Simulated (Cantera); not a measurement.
Cantera run:

```python
import numpy as np
import cantera as ct

gas_names = """
    AL ALCL ALCL2 ALCL3 ALO ALOCL ALO2 AL2 AL2CL6 AL2O AL2O2 CL CLO CL2 Mg MgCL MgCL2 MgO Mg2 O O2 O3
""".split()
cond_names = """
    AL(cr) AL(L) ALCL3(s) ALCL3(L) AL2O3(a) AL2O3(L) Mg(cr) Mg(L) MgAL2O4(s) MgAL2O4(L) MgCL2(s)
    MgCL2(L) MgO(s) MgO(L)
""".split()


# ... load() reads the species with a 1 bar reference pressure and builds the phases ...
atoms = {
    'Al2O3': {'AL': 2, 'O': 3},
    'MgCl2': {'Mg': 1, 'CL': 2},
    'O2': {'O': 2},
}
top_T = {}  # K; cautious upper limits of use, not melting points


# ... equilibrate(T, P, feed) seeds the gas with the atoms and calls Mixture.equilibrate('TP', solver="vcs", rtol=1e-11, max_steps=5000) ...
results = []
T = 1700  # K
P = 1300  # Pa
for m in [0.38, 0.55, 0.79, 1.1, 1.6, 2.4, 3.4, 4.9, 7.1]:
    feed = {'Al2O3': 1, 'MgCl2': 2.3, 'O2': m}  # mol
    mix = equilibrate(T, P, feed)
    results.append((T, P, feed, dict(zip(mix.species_names, mix.species_moles))))

top = {s: max(r[3][s] / sum(r[3][g] for g in gas_names) for r in results) for s in gas_names}
cols = sorted((s for s in top if top[s] > 0.001), key=lambda s: -top[s])[:5]
seen = [c for c in cond_names if any(r[3].get(c, 0) > 1e-12 for r in results)]
print("log10 of partial pressures in bar; condensed amounts in mol")
print(f"{'n(O2)':>10s}" + "".join(f"{s[:9]:>10s}" for s in cols + seen))
for T, P, feed, n in results:
    ng = sum(n[g] for g in gas_names)
    print(f"{feed['O2']:10.4g}" + "".join(f"{np.log10(max(n[s] / ng * P / 1e5, 1e-99)):10.3f}" for s in cols)
          + "".join(f"{n.get(c, 0):10.4g}" for c in seen))
```

Output:

```
log10 of partial pressures in bar; condensed amounts in mol
     n(O2)        O2     MgCL2        CL       CL2     ALCL3  AL2O3(a) MgAL2O4(s
      0.38    -4.314    -2.163    -2.283    -3.133    -3.863    0.2011    0.7838
      0.55    -3.579    -2.259    -2.211    -2.989    -4.262         0    0.9935
      0.79    -2.945    -2.296    -2.232    -3.031    -4.962         0    0.9986
       1.1    -2.672    -2.337    -2.264    -3.094    -5.340         0    0.9994
       1.6    -2.467    -2.394    -2.310    -3.188    -5.704         0    0.9997
       2.4    -2.308    -2.472    -2.375    -3.318    -6.084         0    0.9998
       3.4    -2.205    -2.553    -2.444    -3.455    -6.421         0    0.9999
       4.9    -2.121    -2.651    -2.529    -3.625    -6.795         0         1
       7.1    -2.057    -2.763    -2.629    -3.824    -7.202         0         1
```

Equilibrium computed with Cantera from the NASA thermochemical tables; the gas is ideal and each condensed phase is pure. Mutual solubility and eutectic melting of coexisting phases are not modelled. Condensed phases not in the tables: alloys, solid solutions and most ternary compounds.
